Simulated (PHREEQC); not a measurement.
**Acid mine or pickling water: speciation**

A made-up water analysis in mmol/kgw, 83 °C, pH 3.52, pe 10.7:

```json
[
 {"constituent": "Na", "mmol/kgw": "6.67"},
 {"constituent": "K", "mmol/kgw": "0.00038"},
 {"constituent": "Ca", "mmol/kgw": "4.82"},
 {"constituent": "Mg", "mmol/kgw": "7.86"},
 {"constituent": "Cl", "mmol/kgw": "9.31"},
 {"constituent": "S(6)", "mmol/kgw": "11.7"},
 {"constituent": "Fe(3)", "mmol/kgw": "0.0319"}
]
```

Valence states are taken as typed.

The numbers come from PHREEQC with the ion-association model, phreeqc.dat.

Problem. Give the saturation index SI = log(IAP/K) of Gypsum (CaSO4:2H2O), Hematite (Fe2O3), Goethite (FeOOH), Jarosite-K (KFe3(SO4)2(OH)6), Halite (NaCl), before anything precipitates. Which could form?

Solution. Gypsum -0.57; Hematite +12.61; Goethite +5.19; Jarosite-K -1.89; Halite -5.99. Supersaturated: Hematite, Goethite. (pH 3.52.)

At this temperature some constants are extrapolated from 25 °C, and those without enthalpy data are left unchanged.
